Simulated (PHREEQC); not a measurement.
PHREEQC input (ion-association model, phreeqc.dat):

```
SOLUTION_MASTER_SPECIES
  Tma  Tma+  0  Tma  74.145  # tetramethylammonium, taken as a free cation
SOLUTION_SPECIES
  Tma+ = Tma+
    -log_k 0
    -gamma 4.0 0
SOLUTION 1
  temp 20
  units mol/kgw
  pH 7 charge
  F 0.05206
  Tma 0.0016
  Si 0.00041
  S(6) 0.00024
END
```

Output:

```
Initial solution 1.

-----------------------------Solution composition------------------------------

	Elements           Molality       Moles

	F                 5.206e-02   5.206e-02
	S(6)              2.400e-04   2.400e-04
	Si                4.100e-04   4.100e-04
	Tma               1.600e-03   1.600e-03

----------------------------Description of solution----------------------------

                                       pH  =   2.235      Charge balance
                                       pe  =   4.000
    Specific Conductance (µS/cm,  20°C)  = 2133
                        Density (g/cm³)  =   0.99885
                               Volume (L)  =   1.00235
                        Activity of water  =   0.999
                 Ionic strength (mol/kgw)  =   8.519e-03
                       Mass of water (kg)  =   1.000e+00
                 Total alkalinity (eq/kg)  =  -5.094e-02
                       Temperature (°C)  =  20.00
                  Electrical balance (eq)  =  -1.149e-13
 Percent error, 100*(Cat-|An|)/(Cat+|An|)  =  -0.00
                               Iterations  =  13
                                  Total H  = 1.110617e+02
                                  Total O  = 5.550718e+01

----------------------------Distribution of species----------------------------

                                               Log       Log       Log    mole V
   Species          Molality    Activity  Molality  Activity     Gamma  cm³/mol

   H+              6.336e-03   5.823e-03    -2.198    -2.235    -0.037      0.00
   OH-             1.294e-12   1.174e-12   -11.888   -11.930    -0.042     -4.27
   H2O             5.551e+01   9.990e-01     1.744    -0.000     0.000     18.05
F             5.206e-02
   HF              4.200e-02   4.208e-02    -1.377    -1.376     0.001     12.26
   F-              5.806e-03   5.268e-03    -2.236    -2.278    -0.042     -1.33
   HF2-            8.973e-04   8.157e-04    -3.047    -3.088    -0.041     21.86
   SiF6-2          4.100e-04   2.822e-04    -3.387    -3.549    -0.162     42.45
H(0)          5.040e-16
   H2              2.520e-16   2.525e-16   -15.599   -15.598     0.001     28.61
O(0)          0.000e+00
   O2              0.000e+00   0.000e+00   -62.827   -62.827     0.001     29.98
S(6)          2.400e-04
   SO4-2           1.733e-04   1.192e-04    -3.761    -3.924    -0.163     14.02
   HSO4-           6.671e-05   6.064e-05    -4.176    -4.217    -0.041     39.96
Si            4.100e-04
   SiF6-2          4.100e-04   2.822e-04    -3.387    -3.549    -0.162     42.45
   H4SiO4          4.725e-12   4.735e-12   -11.326   -11.325     0.001     52.53
   H3SiO4-         1.103e-19   1.002e-19   -18.958   -18.999    -0.042     27.89
   H2SiO4-2        1.211e-30   8.367e-31   -29.917   -30.077    -0.161     (0)
Tma           1.600e-03
   Tma+            1.600e-03   1.454e-03    -2.796    -2.838    -0.042     (0)

------------------------------Saturation indices-------------------------------

  Phase               SI** log IAP   log K(293 K,   1 atm)

  Chalcedony       -7.71    -11.32   -3.61  SiO2
  H2(g)           -12.51    -15.60   -3.09  H2
  H2O(g)           -1.63     -0.00    1.63  H2O
  O2(g)           -59.97    -62.83   -2.85  O2
  Quartz           -7.27    -11.32   -4.06  SiO2
  SiO2(a)          -8.57    -11.32   -2.75  SiO2

**For a gas, SI = log10(fugacity). Fugacity = pressure * phi / 1 atm.
  For ideal gases, phi = 1.
```

No solid was allowed to form. (CH3)4N+ isn't in the database: it is added as a free cation with an ion size of 4 Å. SiF6-2 is the database's only silicon fluoride. Rows of some solids may be left out of the saturation table. The pe isn't typed and stays at its default of 4, so the indices of metals, sulfur and redox gases mean little. The printed conductance leaves out ions that have no diffusion coefficient in the database.
